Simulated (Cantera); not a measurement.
Input (Python, Cantera):

```python
import numpy as np
import cantera as ct

gas = ct.Solution("gri30.yaml")
gas.TPX = 950, 190000, {'C2H4': 0.0032, 'O2': 0.027, 'N2': 1}
reactor = ct.IdealGasConstPressureReactor(gas, energy="off", clone=False)
net = ct.ReactorNet([reactor])
net.rtol, net.atol = 1e-08, 1e-18
show = ['C2H4', 'O2', 'CO', 'HCO', 'HO2', 'OH', 'H']
times = np.geomspace(3e-06, 50, 10)

steps = ct.SolutionArray(gas, extra=["t"])
rows = []
print(f"{'t/s':>10s}{'T/K':>9s}{'P/Pa':>11s}" + "".join(f"{s:>11s}" for s in show))
for t in times:
    while net.time < t:
        t_next = net.step()
        steps.append(gas.state, t=t_next)
    rows.append([np.interp(t, steps.t, y) for y in (steps.T, steps.P, *steps(*show).X.T)])
    print(f"{t:10.3e}{rows[-1][0]:9.1f}{rows[-1][1]:11.4g}" + "".join(f"{x:11.3e}" for x in rows[-1][2:]))
rate = np.gradient(steps.T, steps.t)
print("integrator steps:", len(steps.t))
if steps.T.max() > steps.T[0] + 200:
    print(f"time of steepest temperature rise: {steps.t[rate.argmax()]:.4e} s")
gas.TPX = 950, 190000, {'C2H4': 0.0032, 'O2': 0.027, 'N2': 1}
gas.equilibrate("TP")
print(f"equilibrium (TP): T = {gas.T:.1f} K  " + "  ".join(f"{s} {gas[s].X[0]:.3e}" for s in show))
```

It prints:

```
       t/s      T/K       P/Pa       C2H4         O2         CO        HCO        HO2         OH          H
 3.000e-06    950.0    1.9e+05  3.106e-03  2.621e-02  2.224e-19  8.539e-21  3.014e-19  2.649e-20  2.459e-19
 1.903e-05    950.0    1.9e+05  3.106e-03  2.621e-02  2.326e-18  1.794e-20  3.723e-18  2.913e-19  8.968e-19
 1.208e-04    950.0    1.9e+05  3.106e-03  2.621e-02  2.298e-17  2.861e-20  4.226e-17  1.063e-18  1.523e-18
 7.663e-04    950.0    1.9e+05  3.106e-03  2.621e-02  1.759e-16  2.988e-20  3.315e-16  1.119e-18  1.547e-18
 4.862e-03    950.0    1.9e+05  3.106e-03  2.621e-02  1.333e-15  3.962e-20  2.445e-15  1.585e-18  1.891e-18
 3.085e-02    950.0    1.9e+05  3.106e-03  2.621e-02  1.322e-14  6.833e-20  2.262e-14  2.948e-18  3.018e-18
 1.957e-01    950.0    1.9e+05  3.106e-03  2.621e-02  1.408e-13  1.238e-19  2.256e-13  5.856e-18  6.881e-18
 1.242e+00    950.0    1.9e+05  3.106e-03  2.621e-02  6.555e-12  2.317e-18  9.254e-12  1.223e-16  1.687e-16
 7.880e+00    950.0    1.9e+05  4.045e-12  1.814e-02  2.529e-03  1.178e-13  1.255e-06  1.527e-08  2.675e-09
 5.000e+01    950.0    1.9e+05  1.364e-23  1.699e-02  1.966e-04  3.110e-16  2.670e-07  7.179e-09  1.065e-10
integrator steps: 2159
equilibrium (TP): T = 950.0 K  C2H4 1.425e-75  O2 1.689e-02  CO 3.550e-13  HCO 1.062e-29  HO2 1.773e-11  OH 4.662e-09  H 3.240e-16
```

Cantera simulation using GRI-Mech 3.0 (53 species, 325 reactions); the numbers are that mechanism's predictions, not measurements. GRI-Mech 3.0 was tuned for natural gas; its chemistry of ethylene as a main component is partial and can be far from experiment. Below about 1000 K GRI-Mech 3.0 lacks low-temperature oxidation paths.
